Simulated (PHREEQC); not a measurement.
HCl is added in steps, without added water, to 1 kg of water holding 0.26 mol/kgw KOH, 0.0016 mol/kgw H4SiO4 and 5.3e-05 mol/kgw CO2, at 20 °C. Oxygen is held at 0.21 atm. CO2 is held at log p = -3.4 (atm). Solids allowed: Quartz. Others were left out.

Base run: PHREEQC, ion-association model, wateq4f.dat. Each further column changes one thing. The table gives HCO3- (mol/kgw).

| HCl added (mol) | base | CO2 left out | H4SiO4 from 0.0016 to 0.00176 mol/kgw | diluted 100-fold with water | no solid may form |
|---|---|---|---|---|---|
| 0 | 0.0829 | 0.0829 | 0.0829 | 0.00251 | 0.0828 |
| 0.01812 | 0.0795 | 0.0795 | 0.0795 | 5.29e-10 | 0.0793 |
| 0.03625 | 0.0760 | 0.0760 | 0.0760 | 2.61e-10 | 0.0758 |
| 0.0725 | 0.0684 | 0.0684 | 0.0684 | 1.36e-10 | 0.0682 |
| 0.09062 | 0.0643 | 0.0643 | 0.0643 | 1.11e-10 | 0.0642 |
| 0.1087 | 0.0600 | 0.0600 | 0.0600 | 9.41e-11 | 0.0599 |
| 0.1269 | 0.0555 | 0.0555 | 0.0555 | 8.19e-11 | 0.0553 |
| 0.1631 | 0.0453 | 0.0453 | 0.0453 | 6.54e-11 | 0.0451 |
| 0.1812 | 0.0396 | 0.0396 | 0.0396 | 5.95e-11 | 0.0393 |
| 0.1994 | 0.0332 | 0.0332 | 0.0332 | 5.47e-11 | 0.0329 |
| 0.2175 | 0.0258 | 0.0258 | 0.0258 | 5.06e-11 | 0.0256 |
| 0.2537 | 0.00547 | 0.00547 | 0.00547 | 4.41e-11 | 0.00535 |
| 0.2719 | 9.45e-10 | 9.45e-10 | 9.45e-10 | 4.15e-11 | 9.45e-10 |
| 0.29 | 3.77e-10 | 3.77e-10 | 3.77e-10 | 3.92e-11 | 3.77e-10 |

 In at least one series the solution becomes supersaturated in solids that the run did not let form, among them Quartz.
